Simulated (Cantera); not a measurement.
Reactions in the system C-Cl-H-Ti

Source: NASA polynomial tables (part measured, part estimated), evaluated in Cantera. Values are per mole of reaction as written; species without (g) are pure solids or liquids, kept so even where they would boil at 1 bar. TiC: taken at fixed stoichiometry.

C2H4(g) + 4 TiCl2 ⇌ 4 H(g) + 2 TiC + 2 TiCl4(g)

```
T (K)  ΔH° (kJ)  ΔS° (J/K)  ΔG° (kJ)  log10 K
-----  --------  ---------  --------  -------
498       990.4      657.8     662.8   -69.52
598       991.2      659.2     597.0   -52.14
698       991.0      658.9     531.1   -39.74
798       989.8      657.3     465.2   -30.45
898       987.5      654.6     399.6   -23.25
998       984.2      651.2     334.3   -17.50
1098      979.8      647.0     269.4   -12.82
1198      974.5      642.4     204.9    -8.94
1298      968.3      637.4     141.0    -5.67
```
